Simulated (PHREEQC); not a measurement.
Synthetic water in mmol/kgw, 25 °C, pH 4.06: Na 86.2; K 2.15; Ca 15.3; Mg 2.54; Cl 42.2; S(6) 32.2; Si 0.204; Ba 0.02.

Cl is adjusted to close the charge balance.
Valence states are taken as typed.

The numbers come from PHREEQC with the Pitzer model, pitzer.dat.

This is a speciation only: nothing precipitates in the calculation.

Predict the specific conductance.

specific conductance 11900 µS/cm.

Examples of supersaturated solids here: Barite. Others may be too. Species that the database lacks are ignored.
